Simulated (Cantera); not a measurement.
Mixture: C₂H₄ : O₂ : N₂ : H₂ = 1 : 5.66 : 21.3 : 0.064 (molar parts), at 40.0 bar, adiabatic and at constant volume. Ignition delay is the time to a rise of 400 K.

Model: GRI-Mech 3.0 (53 species, 325 reactions), integrated in Cantera. GRI-Mech 3.0 was tuned for natural gas; its chemistry of ethylene as a main component is partial and can be far from experiment. The pressure lies above the range GRI-Mech 3.0 was tuned for (to about 10 atm).

Task: Predict: delay at 1000 K; delay at 1075 K; delay at 1150 K; delay at 1225 K; delay at 1300 K; delay at 1375 K; apparent activation energy between 1225 and 1375 K.

Result: 
* **delay at 1000 K**: 3.49 ms
* **delay at 1075 K**: 1.17 ms
* **delay at 1150 K**: 0.469 ms
* **delay at 1225 K**: 0.185 ms
* **delay at 1300 K**: 67.6 µs
* **delay at 1375 K**: 23.8 µs
* **apparent activation energy between 1225 and 1375 K**: 190 kJ/mol
